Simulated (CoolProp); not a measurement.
The fluid at 293.15 K and 0.139 MPa is throttled through a valve to 0.0135 MPa with no heat exchange. The same conditions are run with several fluids, on thermodynamics alone (safety and materials aside).

Values from CoolProp's reference Helmholtz-energy equation of state of each fluid (n-butane: Bücker 2006; dimethyl ether: Wu 2011; 1-butene: Lemmon 2005; CHF3 (R23): Penoncello 2003; ammonia: Gao 2020).

### Question
Rank n-butane, dimethyl ether, 1-butene, CHF3 (R23), ammonia by temperature change (K), highest first.

### Answer
CHF3 (R23) (-1.7), dimethyl ether (-3.3), n-butane (-3.4), 1-butene (-3.8), ammonia (-3.9)

```
fluid           final density (kg/m³)
--------------  ---------------------
n-butane                        0.327
dimethyl ether                  0.259
1-butene                        0.316
CHF3 (R23)                      0.390
ammonia                        0.0957
```
